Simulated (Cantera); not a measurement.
A Cantera script and what it prints.

```python
import numpy as np
import cantera as ct

gas_names = """
    H H2 N NH NH2 NH3 N2 N2H2 N2H4 Ti
""".split()
cond_names = """
    Ti(a) Ti(b) Ti(L) TiN(s) TiN(L)
""".split()


def load(file, names, dense=False):
    # The tables refer to 1 bar. Condensed volumes are neglected.
    table = {s.name: s for s in ct.Species.list_from_file(file)}
    out = []
    for n in names:
        d = dict(table[n].input_data)
        d["thermo"] = dict(d["thermo"], **{"reference-pressure": 1e5})
        if dense:
            d["equation-of-state"] = {"model": "constant-volume", "density": "1e6 g/cm^3"}
        out.append(ct.Species.from_dict(d))
    return out


gas = ct.Solution(thermo="ideal-gas", species=load("nasa_gas.yaml", gas_names))
cond = {s.name: ct.Solution(thermo="fixed-stoichiometry", species=[s], name=s.name)
        for s in load("nasa_condensed.yaml", cond_names, dense=True)}
atoms = {
    'TiN': {'Ti': 1, 'N': 1},
    'H2': {'H': 2},
}
top_T = {}  # K; cautious upper limits of use, not melting points


def equilibrate(T, P, feed):
    n = {}
    for name, mol in feed.items():
        for a, k in atoms[name].items():
            n[a] = n.get(a, 0.0) + k * mol
    gas.TPX = T, P, n
    mass = sum(n.values()) * gas.mean_molecular_weight
    gas.equilibrate("TP")
    valid = [c for c in cond.values() if c.min_temp <= T <= top_T.get(c.name, c.max_temp)]
    mix = ct.Mixture([(gas, mass / gas.mean_molecular_weight)] + [(c, 0.0) for c in valid])
    mix.T, mix.P = T, P
    mix.equilibrate("TP", solver="vcs", rtol=1e-11, max_steps=5000)
    return mix


results = []
feed = {'TiN': 1, 'H2': 9.1}  # mol
P = 1333.22  # Pa
for T in [1525, 1625, 1725, 1825, 1925, 2025, 2125, 2225, 2325, 2425, 2525, 2625, 2725, 2825]:
    mix = equilibrate(T, P, feed)
    results.append((T, P, feed, dict(zip(mix.species_names, mix.species_moles))))
    x = sorted(zip(gas.X, gas.species_names), reverse=True)
    print(f"T = {T:g} K  P = {P:g} Pa  gas = {mix.phase_moles(0):.4g} mol")
    print("   x: " + "  ".join(f"{s} {v:.3e}" for v, s in x if v > 0.0001))
    print("   condensed (mol): " + ("  ".join(f"{mix.phase(i).name} {mix.phase_moles(i):.4g}"
          for i in range(1, mix.n_phases) if mix.phase_moles(i) > 1e-12) or "none"))
```

Result:

```
T = 1525 K  P = 1333.22 Pa  gas = 9.101 mol
   x: H2 9.998e-01  H 2.049e-04
   condensed (mol): TiN(s) 1
T = 1625 K  P = 1333.22 Pa  gas = 9.103 mol
   x: H2 9.994e-01  H 6.108e-04
   condensed (mol): TiN(s) 1
T = 1725 K  P = 1333.22 Pa  gas = 9.107 mol
   x: H2 9.984e-01  H 1.607e-03
   condensed (mol): TiN(s) 1
T = 1825 K  P = 1333.22 Pa  gas = 9.117 mol
   x: H2 9.962e-01  H 3.807e-03
   condensed (mol): TiN(s) 1
T = 1925 K  P = 1333.22 Pa  gas = 9.138 mol
   x: H2 9.917e-01  H 8.245e-03
   condensed (mol): TiN(s) 0.9997
T = 2025 K  P = 1333.22 Pa  gas = 9.178 mol
   x: H2 9.832e-01  H 1.653e-02  Ti 1.639e-04
   condensed (mol): TiN(s) 0.9985
T = 2125 K  P = 1333.22 Pa  gas = 9.253 mol
   x: H2 9.680e-01  H 3.094e-02  Ti 7.090e-04  N2 3.545e-04
   condensed (mol): TiN(s) 0.9934
T = 2225 K  P = 1333.22 Pa  gas = 9.393 mol
   x: H2 9.415e-01  H 5.443e-02  Ti 2.680e-03  N2 1.340e-03
   condensed (mol): TiN(s) 0.9748
T = 2325 K  P = 1333.22 Pa  gas = 9.667 mol
   x: H2 8.963e-01  H 9.020e-02  Ti 9.007e-03  N2 4.503e-03
   condensed (mol): TiN(s) 0.9129
T = 2425 K  P = 1333.22 Pa  gas = 10.24 mol
   x: H2 8.188e-01  H 1.403e-01  Ti 2.732e-02  N2 1.366e-02
   condensed (mol): TiN(s) 0.7203
T = 2525 K  P = 1333.22 Pa  gas = 11.58 mol
   x: H2 6.855e-01  H 2.010e-01  Ti 7.569e-02  N2 3.785e-02
   condensed (mol): TiN(s) 0.1236
T = 2625 K  P = 1333.22 Pa  gas = 12.35 mol
   x: H2 5.949e-01  H 2.836e-01  Ti 8.096e-02  N2 4.048e-02
   condensed (mol): none
T = 2725 K  P = 1333.22 Pa  gas = 13.11 mol
   x: H2 5.025e-01  H 3.831e-01  Ti 7.627e-02  N2 3.813e-02
   condensed (mol): none
T = 2825 K  P = 1333.22 Pa  gas = 14.05 mol
   x: H 4.906e-01  H2 4.026e-01  Ti 7.120e-02  N2 3.560e-02
   condensed (mol): none
```

These are equilibrium values from Cantera (NASA tables, ideal gas, pure condensed phases), not measurements of a reactor. TiN: taken at fixed stoichiometry.
